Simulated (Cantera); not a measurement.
Source: NASA polynomial tables (part measured, part estimated), evaluated in Cantera. Values are per mole of reaction as written; species without (g) are pure solids or liquids, kept so even where they would boil at 1 bar.

2 LiOH → Li2O + O(g) + 2 H(g)

```tsv
T (K)	ΔH° (kJ)	ΔS° (J/K)	ΔG° (kJ)	log10 K	condensed phases
300	(withheld)	(withheld)	(withheld)	(withheld)	LiOH(s), Li2O(s)
773	1015.7	291.1	790.7	-53.43	LiOH(l), Li2O(s)
798	(withheld)	(withheld)	(withheld)	(withheld)	LiOH(l), Li2O(s)
823	(withheld)	(withheld)	(withheld)	(withheld)	LiOH(l), Li2O(s)
848	1013.4	288.3	769.0	-47.37	LiOH(l), Li2O(s)
873	1012.7	287.4	761.8	-45.58	LiOH(l), Li2O(s)
898	1012.0	286.6	754.6	-43.89	LiOH(l), Li2O(s)
```

Problem. Complete the blanks.

Solution. 
- 300, ΔH° (kJ): 1056.4
- 300, ΔS° (J/K): 342.7
- 300, ΔG° (kJ): 953.6
- 300, log10 K: -166.03
- 798, ΔH° (kJ): 1014.9
- 798, ΔS° (J/K): 290.1
- 798, ΔG° (kJ): 783.4
- 798, log10 K: -51.28
- 823, ΔH° (kJ): 1014.2
- 823, ΔS° (J/K): 289.2
- 823, ΔG° (kJ): 776.2
- 823, log10 K: -49.26
